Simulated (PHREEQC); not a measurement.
Part of a PHREEQC output (ion-association model, phreeqc.dat) (species under 1e-09 mol/kgw left out):

```
Initial solution 1.

-----------------------------Solution composition------------------------------

	Elements           Molality       Moles

	B                 4.800e-05   4.800e-05
	C(4)              4.600e-04   4.600e-04
	N(-3)             9.200e-04   9.200e-04
	S(6)              5.400e-03   5.400e-03
	Si                7.400e-05   7.400e-05

----------------------------Description of solution----------------------------

                                       pH  =   2.191      Charge balance
                                       pe  =   4.000
    Specific Conductance (µS/cm,  60°C)  = 5442
                        Density (g/cm³)  =   0.98356
                               Volume (L)  =   1.01730
                        Activity of water  =   1.000
                 Ionic strength (mol/kgw)  =   1.062e-02
                       Mass of water (kg)  =   1.000e+00
                 Total alkalinity (eq/kg)  =  -9.880e-03
                       Total CO2 (mol/kg)  =   4.600e-04
                       Temperature (°C)  =  60.00
                  Electrical balance (eq)  =   2.602e-18
 Percent error, 100*(Cat-|An|)/(Cat+|An|)  =   0.00
                               Iterations  =   9
                                  Total H  = 1.110264e+02
                                  Total O  = 5.552918e+01

----------------------------Distribution of species----------------------------

                                               Log       Log       Log    mole V
   Species          Molality    Activity  Molality  Activity     Gamma  cm³/mol

   H+              7.111e-03   6.441e-03    -2.148    -2.191    -0.043      0.00
   H2O             5.551e+01   9.998e-01     1.744    -0.000     0.000     18.32
B             4.800e-05
   H3BO3           4.800e-05   4.812e-05    -4.319    -4.318     0.001     41.07
C(4)          4.600e-04
   CO2             4.599e-04   4.611e-04    -3.337    -3.336     0.001     36.19
   HCO3-           4.091e-08   3.668e-08    -7.388    -7.436    -0.047     25.89
   (CO2)2          1.003e-08   1.006e-08    -7.999    -7.998     0.001     72.38
N(-3)         9.200e-04
   NH4+            9.007e-04   7.994e-04    -3.045    -3.097    -0.052     18.32
   NH4SO4-         1.934e-05   1.727e-05    -4.714    -4.763    -0.049     44.68
S(6)          5.400e-03
   HSO4-           2.769e-03   2.472e-03    -2.558    -2.607    -0.049     41.47
   SO4-2           2.611e-03   1.677e-03    -2.583    -2.776    -0.192     16.37
   NH4SO4-         1.934e-05   1.727e-05    -4.714    -4.763    -0.049     44.68
Si            7.400e-05
   H4SiO4          7.400e-05   7.418e-05    -4.131    -4.130     0.001     50.07

------------------------------Saturation indices-------------------------------

  Phase               SI** log IAP   log K(333 K,   1 atm)

  Chalcedony       -0.94     -4.13   -3.19  SiO2
  CO2(g)           -1.55     -3.34   -1.78  CO2
  H2(g)           -12.53    -15.67   -3.14  H2
  H2O(g)           -0.71     -0.00    0.71  H2O
  NH3(g)          -10.35     -9.19    1.16  NH3
  O2(g)           -47.87    -50.94   -3.06  O2
  Quartz           -0.61     -4.13   -3.52  SiO2
  SiO2(a)          -1.68     -4.13   -2.45  SiO2

**For a gas, SI = log10(fugacity). Fugacity = pressure * phi / 1 atm.
  For ideal gases, phi = 1.
```

What share of the N does its main species hold, and what mean charge does dissolved N carry?

NH4+ holds 98 % of the N; over all its species the charge per N is 0.96.

No solid was allowed to form. Species that the database lacks are ignored. Away from 25 °C the constants follow the database's enthalpies or fits; those with neither stay at their 25 °C values. Rows of some solids may be left out of the saturation table. The pe isn't typed and stays at its default of 4, so the indices of metals, sulfur and redox gases mean little. Solids whose constants lack an enthalpy keep their 25 °C log K in the table.
